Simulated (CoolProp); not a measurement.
The fluid at 298.15 K and 0.829 MPa flows at 18 m/s in a round tube of 4.6 mm bore and 15 µm roughness, fully developed (64/Re and Nu = 3.66 if laminar; Colebrook and Gnielinski if turbulent). The same conditions are run with several fluids, on thermodynamics alone (safety and materials aside).

The numbers come from the reference Helmholtz-energy equation of state of each fluid (p-xylene: Zhou 2012; R142b: Lemmon 2006; R11: Jacobsen 1992; ethylbenzene: Zhou 2012; n-dodecane: Lemmon 2004) in CoolProp.

| fluid | Reynolds number | Darcy friction factor | pressure drop (Pa/m) | heat-transfer coefficient (W/(m² K)) | mass flow (kg/h) |
|---|---|---|---|---|---|
| p-xylene | 116000 | 0.0279 | 841000 | 27600 | ___ |
| R142b | 398000 | 0.0271 | 1060000 | 43700 | 1200 |
| R11 | 280000 | 0.0272 | 1420000 | 35300 | ___ |
| ethylbenzene | 116000 | 0.0279 | ___ | 28000 | 929 |
| n-dodecane | 45100 | 0.0294 | 771000 | 16800 | 804 |

Question: Complete the blanks.

Answer: 
- p-xylene, mass flow (kg/h): 923
- R11, mass flow (kg/h): 1590
- ethylbenzene, pressure drop (Pa/m): 847000

Transport values come from each fluid's own correlations; those of R142b, R11, ethylbenzene are estimates that may be off by 10 % or more.
